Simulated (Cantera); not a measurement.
A Cantera script and its output.

```python
import numpy as np
import cantera as ct

gas = ct.Solution("gri30.yaml")
gas.TPX = 650, 1000000, {'C2H6': 1, 'O2': 4.2, 'N2': 21.6}
inlet = ct.Reservoir(gas, clone=True)
gas.equilibrate("HP")  # start burning
reactor = ct.IdealGasConstPressureReactor(gas, energy="on", clone=False)
exhaust = ct.Reservoir(gas, clone=True)
tau = [0.23, 0.077, 0.026, 0.009, 0.0031, 0.0011, 0.00036, 0.00012, 4.2e-05][0]
for a, b in ((inlet, reactor), (reactor, exhaust)):
    ct.MassFlowController(a, b, mdot=lambda t: reactor.mass / tau)
net = ct.ReactorNet([reactor])
show = ['C2H6', 'O2', 'H2O2', 'CH2O', 'N2O', 'NO']

rows = []
print(f"{'tau/s':>10s}{'T/K':>9s}" + "".join(f"{s:>11s}" for s in show))
for tau in [0.23, 0.077, 0.026, 0.009, 0.0031, 0.0011, 0.00036, 0.00012, 4.2e-05]:
    net.initial_time = 0.0
    net.advance(30 * tau)
    before = gas.X
    net.advance(40 * tau)
    drift = np.max(np.abs(gas.X - before) / (gas.X + 1e-9))
    rows.append([gas.T, *gas[show].X, drift])
    print(f"{tau:10.3e}{gas.T:9.1f}" + "".join(f"{x:11.3e}" for x in gas[show].X))
```

It prints:

```
     tau/s      T/K       C2H6         O2       H2O2       CH2O        N2O         NO
 2.300e-01   2055.1  5.122e-08  2.520e-02  1.251e-07  5.129e-08  5.775e-07  7.724e-04
 7.700e-02   2055.2  1.485e-07  2.542e-02  1.322e-07  1.446e-07  6.190e-07  3.902e-04
 2.600e-02   2053.7  4.137e-07  2.558e-02  1.493e-07  3.745e-07  7.253e-07  2.029e-04
 9.000e-03   2049.7  1.068e-06  2.578e-02  1.869e-07  8.508e-07  9.507e-07  1.236e-04
 3.100e-03   2041.3  2.608e-06  2.615e-02  2.594e-07  1.781e-06  1.306e-06  8.887e-05
 1.100e-03   2026.3  5.963e-06  2.685e-02  3.751e-07  3.632e-06  1.627e-06  7.021e-05
 3.600e-04   1998.0  1.438e-05  2.830e-02  5.626e-07  8.485e-06  1.712e-06  5.459e-05
 1.200e-04   1950.1  3.601e-05  3.107e-02  8.327e-07  2.205e-05  1.526e-06  4.023e-05
 4.200e-05   1862.5  1.111e-04  3.716e-02  1.263e-06  6.776e-05  1.157e-06  2.180e-05
```

Detailed kinetics in Cantera: GRI-Mech 3.0 (53 species, 325 reactions).
